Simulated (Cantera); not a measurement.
Cantera with NASA thermochemical tables; ideal gases at 1 bar, condensed phases pure. Values are per mole of reaction as written; species without (g) are pure solids or liquids, kept so even where they would boil at 1 bar. VO: taken at fixed stoichiometry.

**Question.** Between 300 and 2575 K, where is each reaction favourable under standard conditions?
- 6 VO + 3 H2O2(g) + N2(g) ⇌ 2 NH3(g) + 6 VO2(g)

**Answer.** 
- 6 VO + 3 H2O2(g) + N2(g) ⇌ 2 NH3(g) + 6 VO2(g): ΔG° is 1258 kJ at 300 K and -183 kJ at 2575 K; it changes sign between 2075 and 2175 K. ΔH° is 839 kJ and ΔS° 397 J/K at 2575 K.
